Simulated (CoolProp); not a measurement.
The fluid at 250.24 K and 0.075 MPa flows at 0.2 m/s in a round tube of 12.7 mm bore and 15 µm roughness, fully developed (64/Re and Nu = 3.66 if laminar; Colebrook and Gnielinski if turbulent). The same conditions are run with several fluids, on thermodynamics alone (safety and materials aside).

Values from CoolProp's reference Helmholtz-energy equation of state of each fluid (R410A: Lemmon 2003; CHF3 (R23): Penoncello 2003; R507A: Lemmon 2003; nitrogen: Span 2000; methane: Setzmann 1991). Blends and air are pseudo-pure fits.

```
fluid       Reynolds number  Darcy friction factor  pressure drop (Pa/m)  heat-transfer coefficient (W/(m² K))  mass flow (kg/h)
----------  ---------------  ---------------------  --------------------  ------------------------------------  ----------------
R410A                   637                  0.100                 0.422                                   ___             0.243
CHF3 (R23)              516                  0.124                 0.498                                  3.18             0.233
R507A                   918                    ___                   ___                                  2.86               ___
nitrogen                165                  0.387                 0.615                                  6.41            0.0922
methane                 153                  0.418                 0.382                                   ___            0.0529
```

Task: What belongs in the gaps?

Result: 
- R410A, heat-transfer coefficient (W/(m² K)): 2.81
- R507A, Darcy friction factor: 0.0697
- R507A, pressure drop (Pa/m): 0.401
- R507A, mass flow (kg/h): 0.333
- methane, heat-transfer coefficient (W/(m² K)): 8.01

Transport values come from each fluid's own correlations.
